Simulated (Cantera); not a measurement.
A Cantera script and what it prints.

```python
import numpy as np
import cantera as ct

gas_names = """
    N2 HCL FeCL3
""".split()
cond_names = """
    Fe(a) Fe(c) Fe(d) Fe(L) NH4CL(a) NH4CL(b)
""".split()


# ... load() reads the species with a 1 bar reference pressure and builds the phases ...
species = {s.name: s for s in load("nasa_gas.yaml", gas_names) + load("nasa_condensed.yaml", cond_names)}
# Each term lists the table entries of one substance; the one whose range holds T is used.
reactions = {
    'N2(g) + 8 HCl(g) + 2 Fe = 2 NH4Cl + 2 FeCl3(g)':
        [(-1, ['N2']), (-8, ['HCL']), (-2, ['Fe(a)', 'Fe(c)', 'Fe(d)', 'Fe(L)']), (2, ['NH4CL(a)', 'NH4CL(b)']), (2, ['FeCL3'])],
}


def pick(names, T):
    return next(species[n] for n in names if species[n].thermo.min_temp <= T <= species[n].thermo.max_temp)


results = []
for label, terms in reactions.items():
    print(label)
    print("     T/K   dH/kJ  dS/(J/K)   dG/kJ   log10 K")
    for T in [350, 400, 450, 500, 550, 600, 650, 700, 750]:
        used = [(nu, pick(names, T)) for nu, names in terms]
        dH = sum(nu * s.thermo.h(T) for nu, s in used) / 1e6
        dS = sum(nu * s.thermo.s(T) for nu, s in used) / 1e3
        dG = dH - T * dS / 1e3
        logK = -dG * 1e6 / (ct.gas_constant * T * np.log(10))
        results.append((label, T, dH, dS, dG, logK, [s.name for _, s in used]))
        print(f"{T:8g} {dH:8.1f} {dS:8.1f} {dG:8.1f} {logK:8.2f}")
```

Result:

```
N2(g) + 8 HCl(g) + 2 Fe = 2 NH4Cl + 2 FeCl3(g)
     T/K   dH/kJ  dS/(J/K)   dG/kJ   log10 K
     350   -395.6   -859.2    -94.9    14.16
     400   -393.6   -853.8    -52.1     6.80
     450   -390.9   -847.4     -9.5     1.11
     500   -381.8   -827.7     32.0    -3.35
     550   -380.7   -825.5     73.4    -6.97
     600   -379.1   -822.7    114.6    -9.97
     650   -377.0   -819.5    155.6   -12.51
     700   -374.7   -816.0    196.5   -14.66
     750   -371.9   -812.2    237.2   -16.52
```

Standard-state values (1 bar) from the NASA 1993 polynomials, evaluated with Cantera. Condensed species are held in their standard states even where they would react or evaporate.
